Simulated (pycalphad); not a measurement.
Cu-Si solution, phase liquid, at 1850 K; mixing quantities and activities refer to the pure elements in the same phase at that temperature, stable or not.

All values are pycalphad results on the COST 507 light-alloy database (1999) (1 atm), not direct measurements. The database dates from 1999; later assessments differ in places, in temperatures and in the compounds included.

```tsv
x(Si)	ΔH mix (kJ/mol)	ΔG mix (kJ/mol)	excess S (J/mol/K)	a(Cu)	a(Si)	stable as one phase?
0.02	-2.29	-1.64	-1.17	0.980	0.0127	yes
0.05	-5.24	-3.41	-2.64	0.951	0.0309	yes
0.1	-9.00	-5.74	-4.47	0.903	0.0600	yes
0.2	-12.98	-9.24	-6.18	0.803	0.119	yes
0.3	-13.60	-11.70	-6.11	0.692	0.187	yes
0.4	-12.23	-13.28	-5.03	0.568	0.270	yes
0.5	-9.92	-13.98	-3.57	0.438	0.370	yes
0.6	-7.43	-13.77	-2.17	0.312	0.489	yes
0.7	-5.21	-12.57	-1.10	0.200	0.620	yes
0.8	-3.39	-10.23	-0.46	0.109	0.757	yes
0.9	-1.81	-6.48	-0.18	0.0433	0.888	yes
0.95	-0.97	-3.85	-0.10	0.0190	0.947	yes
0.98	-0.41	-1.84	-0.04	0.00702	0.979	yes
```
